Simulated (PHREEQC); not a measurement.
Predominance of Mn at 25 °C: total Mn 3e-06 mol/kgw, in an inert sodium salt; pH is set by adding NaOH or an inert acid, and the ionic strength runs from 0.10 to 0.49 mol/kgw over the map. No CO2 enters from the air. The second axis is log10 of total C(4) in mol/kgw; Mn is present as Mn(2), closed to oxygen. Solids allowed: Rhodochrosite, Pyrochroite. Others were left out.  Each point names the form that holds most of the Mn.

Model: ion-association model, wateq4f.dat, run in PHREEQC.

Task: Which form predominates at each of these points? (1) pH 8.25, log total C(4) -1; (2) pH 5.75, log total C(4) -2.67; (3) pH 12, log total C(4) -3.5; (4) pH 12, log total C(4) -4.75; (5) pH 10.12, log total C(4) -1.42; (6) pH 7.62, log total C(4) -3.92.

Result: (1) Rhodochrosite (solid); (2) Mn+2; (3) Pyrochroite (solid); (4) Pyrochroite (solid); (5) Rhodochrosite (solid); (6) Mn+2.

Phases and species missing from the database can't appear, and slow reactions may keep a real system off this map.
